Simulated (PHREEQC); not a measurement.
NaOH is added in steps, without added water, to 1 kg of water holding 0.0071 mol HCl, 0.56 mol LiCl and 0.0011 mol MgSO4, at 25 °C. Oxygen is held at 0.21 atm. CO2 from the air is kept out. No solid was allowed to form.

Base run: PHREEQC, ion-association model, wateq4f.dat. Each further column changes one thing. The table gives HSO4- (mol/kgw).

| NaOH added (mol) | base | LiCl from 0.56 to 0.056 mol/kgw | MgSO4 from 0.0011 to 0.00055 mol/kgw | solids may form |
|---|---|---|---|---|
| 0 | 0.000101 | 0.000226 | 5.13e-5 | 0.000101 |
| 0.0008 | 9.09e-5 | 0.000205 | 4.59e-5 | 9.09e-5 |
| 0.0016 | 8.01e-5 | 0.000183 | ? | 8.01e-5 |
| 0.0028 | 6.36e-5 | ? | 3.22e-5 | 6.36e-5 |
| 0.0036 | 5.23e-5 | ? | 2.65e-5 | 5.23e-5 |
| 0.0044 | 4.08e-5 | 9.71e-5 | ? | 4.08e-5 |
| 0.0052 | 2.90e-5 | 7.00e-5 | 1.47e-5 | 2.90e-5 |
| 0.0064 | 1.08e-5 | 2.68e-5 | 5.49e-6 | 1.08e-5 |
| 0.0072 | 3.63e-12 | ? | 1.74e-12 | 3.63e-12 |
| 0.008 | 4.01e-13 | 7.81e-13 | 1.93e-13 | 1.17e-12 |

**Question.** Fill in the missing entries.

**Answer.** 
- 0.0016, MgSO4 from 0.0011 to 0.00055 mol/kgw: 4.05e-5
- 0.0028, LiCl from 0.56 to 0.056 mol/kgw: 0.000148
- 0.0036, LiCl from 0.56 to 0.056 mol/kgw: 0.000123
- 0.0044, MgSO4 from 0.0011 to 0.00055 mol/kgw: 2.06e-5
- 0.0072, LiCl from 0.56 to 0.056 mol/kgw: 7.11e-12

In at least one series the solution becomes supersaturated in solids that the run did not let form, among them Brucite.  Solids allowed in the column 'solids may form': Brucite, Halite, Mirabilite, Epsomite.
